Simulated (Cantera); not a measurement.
A Cantera script and what it prints.

```python
import numpy as np
import cantera as ct

gas_names = """
    O2 NO2 CrO3 N2 O3 O
""".split()
cond_names = """
    CrN(s) Cr2N(s) Cr2O3(s) Cr2O3(L) Cr(cr) Cr(L)
""".split()


def load(file, names, dense=False):
    # The tables refer to 1 bar. Condensed volumes are neglected.
    table = {s.name: s for s in ct.Species.list_from_file(file)}
    out = []
    for n in names:
        d = dict(table[n].input_data)
        d["thermo"] = dict(d["thermo"], **{"reference-pressure": 1e5})
        if dense:
            d["equation-of-state"] = {"model": "constant-volume", "density": "1e6 g/cm^3"}
        out.append(ct.Species.from_dict(d))
    return out


species = {s.name: s for s in load("nasa_gas.yaml", gas_names) + load("nasa_condensed.yaml", cond_names)}
# Each term lists the table entries of one substance; the one whose range holds T is used.
reactions = {
    '2 CrN + O2(g) = Cr2N + NO2(g)':
        [(-2, ['CrN(s)']), (-1, ['O2']), (1, ['Cr2N(s)']), (1, ['NO2'])],
    '2 CrN + 3 O2(g) = 2 CrO3(g) + N2(g)':
        [(-2, ['CrN(s)']), (-3, ['O2']), (2, ['CrO3']), (1, ['N2'])],
    '2 CrN + O3(g) = N2(g) + Cr2O3':
        [(-2, ['CrN(s)']), (-1, ['O3']), (1, ['N2']), (1, ['Cr2O3(s)', 'Cr2O3(L)'])],
    'Cr2O3 = 2 Cr + 3 O(g)':
        [(-1, ['Cr2O3(s)', 'Cr2O3(L)']), (2, ['Cr(cr)', 'Cr(L)']), (3, ['O'])],
}


def pick(names, T):
    return next(species[n] for n in names if species[n].thermo.min_temp <= T <= species[n].thermo.max_temp)


results = []
for label, terms in reactions.items():
    print(label)
    print("     T/K   dH/kJ  dS/(J/K)   dG/kJ   log10 K")
    for T in [1023, 1073, 1123, 1173, 1223, 1273, 1323, 1373, 1423, 1473, 1523]:
        used = [(nu, pick(names, T)) for nu, names in terms]
        dH = sum(nu * s.thermo.h(T) for nu, s in used) / 1e6
        dS = sum(nu * s.thermo.s(T) for nu, s in used) / 1e3
        dG = dH - T * dS / 1e3
        logK = -dG * 1e6 / (ct.gas_constant * T * np.log(10))
        results.append((label, T, dH, dS, dG, logK, [s.name for _, s in used]))
        print(f"{T:8g} {dH:8.1f} {dS:8.1f} {dG:8.1f} {logK:8.2f}")
```

Result:

```
2 CrN + O2(g) = Cr2N + NO2(g)
     T/K   dH/kJ  dS/(J/K)   dG/kJ   log10 K
    1023    138.5     14.0    124.1    -6.34
    1073    138.6     14.2    123.4    -6.01
    1123    138.8     14.4    122.7    -5.71
    1173    139.1     14.6    122.0    -5.43
    1223    139.4     14.9    121.2    -5.18
    1273    139.8     15.2    120.5    -4.94
    1323    140.2     15.5    119.7    -4.73
    1373    140.6     15.8    118.9    -4.52
    1423    141.1     16.1    118.1    -4.34
    1473    141.6     16.5    117.3    -4.16
    1523    142.1     16.9    116.5    -3.99
2 CrN + 3 O2(g) = 2 CrO3(g) + N2(g)
     T/K   dH/kJ  dS/(J/K)   dG/kJ   log10 K
    1023   -368.8      1.2   -370.0    18.89
    1073   -369.8      0.2   -370.1    18.01
    1123   -370.9     -0.8   -370.0    17.21
    1173   -372.0     -1.7   -370.0    16.47
    1223   -373.1     -2.6   -369.9    15.80
    1273   -374.2     -3.5   -369.7    15.17
    1323   -375.3     -4.4   -369.5    14.59
    1373   -376.5     -5.3   -369.3    14.05
    1423   -377.7     -6.1   -369.0    13.54
    1473   -379.0     -7.0   -368.7    13.07
    1523   -380.2     -7.8   -368.3    12.63
2 CrN + O3(g) = N2(g) + Cr2O3
     T/K   dH/kJ  dS/(J/K)   dG/kJ   log10 K
    1023  -1042.6    -41.6  -1000.0    51.06
    1073  -1042.7    -41.7   -998.0    48.58
    1123  -1042.8    -41.8   -995.9    46.32
    1173  -1042.9    -41.8   -993.8    44.25
    1223  -1042.9    -41.9   -991.7    42.35
    1273  -1043.0    -42.0   -989.6    40.60
    1323  -1043.1    -42.1   -987.5    38.99
    1373  -1043.3    -42.1   -985.4    37.49
    1423  -1043.4    -42.3   -983.3    36.09
    1473  -1043.6    -42.4   -981.2    34.79
    1523  -1043.8    -42.5   -979.0    33.58
Cr2O3 = 2 Cr + 3 O(g)
     T/K   dH/kJ  dS/(J/K)   dG/kJ   log10 K
    1023   1881.6    448.9   1422.4   -72.63
    1073   1881.7    448.9   1400.0   -68.15
    1123   1881.7    449.0   1377.5   -64.07
    1173   1881.9    449.1   1355.1   -60.34
    1223   1882.0    449.2   1332.6   -56.92
    1273   1882.3    449.4   1310.2   -53.76
    1323   1882.6    449.7   1287.7   -50.84
    1373   1883.0    450.0   1265.2   -48.13
    1423   1883.5    450.3   1242.7   -45.61
    1473   1884.0    450.7   1220.2   -43.27
    1523   1884.6    451.1   1197.6   -41.07
```

Source: NASA polynomial tables (part measured, part estimated), evaluated in Cantera. Condensed species are held in their standard states even where they would react or evaporate.
